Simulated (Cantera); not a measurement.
A perfectly stirred reactor is fed with 3.90 % C₂H₆, 0.914 % O₂, 95.2 % N₂, equivalence ratio 15, at 6.42 atm; it is held at 1575 K, and followed from long to short residence time.

Detailed kinetics in Cantera: GRI-Mech 3.0 (53 species, 325 reactions). GRI-Mech 3.0 stops at C3 and has no aromatics, soot or wall deposition, so with more carbon than oxygen in the feed, carbon stays in small species such as C2H2 where larger ones or solid carbon would form.

Q: Predict: x(C₂H₆) at τ = 2.60 s; x(O₂) at τ = 2.60 s; x(H) at τ = 2.60 s; x(C₂H₆) at τ = 44.0 ms; x(O₂) at τ = 44.0 ms; x(N₂O) at τ = 44.0 ms; x(H) at τ = 44.0 ms; x(NO) at τ = 44.0 ms.

A: 
```json
{
 "x(C₂H₆) at τ = 2.60 s": "7.35e-6",
 "x(O₂) at τ = 2.60 s": "1.07e-5",
 "x(H) at τ = 2.60 s": "4.28e-6",
 "x(C₂H₆) at τ = 44.0 ms": "0.000144",
 "x(O₂) at τ = 44.0 ms": "0.000306",
 "x(N₂O) at τ = 44.0 ms": "1.10e-9",
 "x(H) at τ = 44.0 ms": "7.78e-6",
 "x(NO) at τ = 44.0 ms": "1.62e-9"
}
```
